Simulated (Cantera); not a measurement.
Input (Python, Cantera) and output of one run.

```python
import numpy as np
import cantera as ct

gas_names = """
    O2 CL2
""".split()
cond_names = """
    Li(L) LiCL(L) Li2O(s)
""".split()


def load(file, names, dense=False):
    # The tables refer to 1 bar. Condensed volumes are neglected.
    table = {s.name: s for s in ct.Species.list_from_file(file)}
    out = []
    for n in names:
        d = dict(table[n].input_data)
        d["thermo"] = dict(d["thermo"], **{"reference-pressure": 1e5})
        if dense:
            d["equation-of-state"] = {"model": "constant-volume", "density": "1e6 g/cm^3"}
        out.append(ct.Species.from_dict(d))
    return out


species = {s.name: s for s in load("nasa_gas.yaml", gas_names) + load("nasa_condensed.yaml", cond_names)}
T = 1075
g = {n: (s.thermo.h(T) - T * s.thermo.s(T)) / (ct.gas_constant * T * np.log(10)) for n, s in species.items()}
valid = cond_names  # the entries whose range holds T


def stable(la, lb):
    # potentials (over RT ln 10) of the two non-metals from log10 p(O2) and log10 p(CL2) in bar
    mu = {}
    mu["O"] = (g["O2"] + la) / 2
    mu["Cl"] = (g["CL2"] + lb) / 2
    cost = {}
    for n in valid:
        c = species[n].composition
        cost[n] = (g[n] - sum(c.get(e, 0) * m for e, m in mu.items())) / c["Li"]
    return min(cost, key=cost.get)


results = []
for lb in [0, -1.5, -3.1, -4.6, -6.2, -7.7, -9.3, -10.8, -12.4, -13.9, -15.5, -17]:
    row = [stable(la, lb) for la in [-16, -15.1, -14.1, -13.2, -12.2, -11.3, -10.4, -9.4, -8.5, -7.5, -6.6, -5.6, -4.7, -3.8, -2.8, -1.9, -0.9, 0]]
    results.append(row)
    print(f"{lb:6.1f}  " + " ".join(f"{valid.index(n):x}" for n in row))
print("key: " + ", ".join(f"{i:x} {n}" for i, n in enumerate(valid)))
```

It prints:

```
   0.0  1 1 1 1 1 1 1 1 1 1 1 1 1 1 1 1 1 1
  -1.5  1 1 1 1 1 1 1 1 1 1 1 1 1 1 1 1 1 1
  -3.1  1 1 1 1 1 1 1 1 1 1 1 1 1 1 1 1 1 1
  -4.6  1 1 1 1 1 1 1 1 1 1 1 1 1 1 1 1 1 1
  -6.2  1 1 1 1 1 1 1 1 1 1 1 1 1 1 1 1 1 1
  -7.7  1 1 1 1 1 1 1 1 1 1 1 1 1 1 1 1 1 1
  -9.3  1 1 1 1 1 1 1 1 1 1 1 1 1 1 1 1 1 1
 -10.8  1 1 1 1 1 1 1 1 1 1 1 1 1 1 1 2 2 2
 -12.4  1 1 1 1 1 1 1 1 1 1 1 2 2 2 2 2 2 2
 -13.9  1 1 1 1 1 1 1 1 2 2 2 2 2 2 2 2 2 2
 -15.5  1 1 1 1 1 2 2 2 2 2 2 2 2 2 2 2 2 2
 -17.0  1 1 2 2 2 2 2 2 2 2 2 2 2 2 2 2 2 2
key: 0 Li(L), 1 LiCL(L), 2 Li2O(s)
```

Cantera with NASA thermochemical tables; ideal gases at 1 bar, condensed phases pure. Not in the tables: the peroxide.
